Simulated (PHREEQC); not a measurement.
Part of a PHREEQC output (ion-association model, phreeqc.dat) (species under 1e-09 mol/kgw left out):

```
Initial solution 1.

-----------------------------Solution composition------------------------------

	Elements           Molality       Moles

	Ca                1.600e-03   1.600e-03
	Cl                3.203e-03   3.203e-03
	K                 3.200e-06   3.200e-06
	S(6)              4.000e-05   4.000e-05

----------------------------Description of solution----------------------------

                                       pH  =   4.127      Charge balance
                                       pe  =   4.000
    Specific Conductance (µS/cm,  20°C)  = 386
                        Density (g/cm³)  =   0.99836
                               Volume (L)  =   1.00183
                        Activity of water  =   1.000
                 Ionic strength (mol/kgw)  =   4.902e-03
                       Mass of water (kg)  =   1.000e+00
                 Total alkalinity (eq/kg)  =  -8.000e-05
                       Temperature (°C)  =  20.00
                  Electrical balance (eq)  =   1.690e-11
 Percent error, 100*(Cat-|An|)/(Cat+|An|)  =   0.00
                               Iterations  =   8
                                  Total H  = 1.110125e+02
                                  Total O  = 5.550638e+01

----------------------------Distribution of species----------------------------

                                               Log       Log       Log    mole V
   Species          Molality    Activity  Molality  Activity     Gamma  cm³/mol

   H+              7.982e-05   7.460e-05    -4.098    -4.127    -0.029      0.00
   H2O             5.551e+01   9.999e-01     1.744    -0.000     0.000     18.05
Ca            1.600e-03
   Ca+2            1.595e-03   1.192e-03    -2.797    -2.924    -0.126    -18.09
   CaSO4           5.256e-06   5.262e-06    -5.279    -5.279     0.000      7.30
   CaHSO4+         2.595e-09   2.409e-09    -8.586    -8.618    -0.032     (0)
Cl            3.203e-03
   Cl-             3.203e-03   2.972e-03    -2.494    -2.527    -0.033     17.94
K             3.200e-06
   K+              3.199e-06   2.967e-06    -5.495    -5.528    -0.033      8.87
S(6)          4.000e-05
   SO4-2           3.456e-05   2.578e-05    -4.461    -4.589    -0.127     13.94
   CaSO4           5.256e-06   5.262e-06    -5.279    -5.279     0.000      7.30
   HSO4-           1.810e-07   1.680e-07    -6.742    -6.775    -0.032     39.94
   CaHSO4+         2.595e-09   2.409e-09    -8.586    -8.618    -0.032     (0)

------------------------------Saturation indices-------------------------------

  Phase               SI** log IAP   log K(293 K,   1 atm)

  Gypsum           -2.93     -7.51   -4.58  CaSO4:2H2O
  H2(g)           -16.29    -19.38   -3.09  H2
  H2O(g)           -1.63     -0.00    1.63  H2O
  O2(g)           -52.40    -55.26   -2.85  O2
  Sylvite          -8.93     -8.05    0.87  KCl

**For a gas, SI = log10(fugacity). Fugacity = pressure * phi / 1 atm.
  For ideal gases, phi = 1.
```

Q: What share of the S does its main species hold, and what mean charge does dissolved S carry?

A: SO4-2 holds 86 % of the S; over all its species the charge per S is -1.73.

No solid was allowed to form. Rows of some solids may be left out of the saturation table. The pe isn't typed and stays at its default of 4, so the indices of metals, sulfur and redox gases mean little.
